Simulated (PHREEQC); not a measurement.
PHREEQC input (ion-association model, phreeqc.dat):

```
SOLUTION_MASTER_SPECIES
  Tma  Tma+  0  Tma  74.145  # tetramethylammonium, taken as a free cation
SOLUTION_SPECIES
  Tma+ = Tma+
    -log_k 0
    -gamma 4.0 0
SOLUTION 1
  temp 71
  units mmol/kgw
  pH 7 charge
  F 35.6
  Tma 1.2
  Si 0.9
  N(-3) 1.8
END
```

Output (species under 1e-12 mol/kgw left out):

```
Initial solution 1.

-----------------------------Solution composition------------------------------

	Elements           Molality       Moles

	F                 3.560e-02   3.560e-02
	N(-3)             1.800e-03   1.800e-03
	Si                9.000e-04   9.000e-04
	Tma               1.200e-03   1.200e-03

----------------------------Description of solution----------------------------

                                       pH  =   2.633      Charge balance
                                       pe  =   4.000
    Specific Conductance (µS/cm,  71°C)  = 2523
                        Density (g/cm³)  =   0.97761
                               Volume (L)  =   1.02378
                        Activity of water  =   0.999
                 Ionic strength (mol/kgw)  =   6.432e-03
                       Mass of water (kg)  =   1.000e+00
                 Total alkalinity (eq/kg)  =  -3.260e-02
                       Temperature (°C)  =  71.00
                  Electrical balance (eq)  =  -1.301e-18
 Percent error, 100*(Cat-|An|)/(Cat+|An|)  =  -0.00
                               Iterations  =  10
                                  Total H  = 1.110486e+02
                                  Total O  = 5.550622e+01

----------------------------Distribution of species----------------------------

                                               Log       Log       Log    mole V
   Species          Molality    Activity  Molality  Activity     Gamma  cm³/mol

   H+              2.532e-03   2.331e-03    -2.596    -2.633    -0.036      0.00
   OH-             7.995e-11   7.275e-11   -10.097   -10.138    -0.041     -4.20
   H2O             5.551e+01   9.994e-01     1.744    -0.000     0.000     18.44
F             3.560e-02
   HF              2.609e-02   2.613e-02    -1.584    -1.583     0.001     13.76
   F-              3.352e-03   3.050e-03    -2.475    -2.516    -0.041     -2.16
   SiF6-2          8.993e-04   6.249e-04    -3.046    -3.204    -0.158     42.73
   HF2-            3.821e-04   3.482e-04    -3.418    -3.458    -0.040     22.54
N(-3)         1.800e-03
   NH4+            1.800e-03   1.634e-03    -2.745    -2.787    -0.042     18.14
   NH3             6.544e-09   6.554e-09    -8.184    -8.183     0.001     24.61
Si            9.000e-04
   SiF6-2          8.993e-04   6.249e-04    -3.046    -3.204    -0.158     42.73
   H4SiO4          6.787e-07   6.797e-07    -6.168    -6.168     0.001     49.66
Tma           1.200e-03
   Tma+            1.200e-03   1.093e-03    -2.921    -2.961    -0.040     (0)

------------------------------Saturation indices-------------------------------

  Phase               SI** log IAP   log K(344 K,   1 atm)

  Chalcedony       -3.08     -6.17   -3.09  SiO2
  H2(g)           -13.45    -16.59   -3.14  H2
  H2O(g)           -0.50     -0.00    0.50  H2O
  NH3(g)           -9.17     -8.18    0.99  NH3
  O2(g)           -43.25    -46.34   -3.09  O2
  Quartz           -2.77     -6.17   -3.39  SiO2
  SiO2(a)          -3.78     -6.17   -2.38  SiO2

**For a gas, SI = log10(fugacity). Fugacity = pressure * phi / 1 atm.
  For ideal gases, phi = 1.
```

No solid was allowed to form. (CH3)4N+ isn't in the database: it is added as a free cation with an ion size of 4 Å. Constants without temperature data keep their 25 °C values here. SiF6-2 is the database's only silicon fluoride. Rows of some solids may be left out of the saturation table. The pe isn't typed and stays at its default of 4, so the indices of metals, sulfur and redox gases mean little. The printed conductance leaves out ions that have no diffusion coefficient in the database. Solids whose constants lack an enthalpy keep their 25 °C log K in the table.
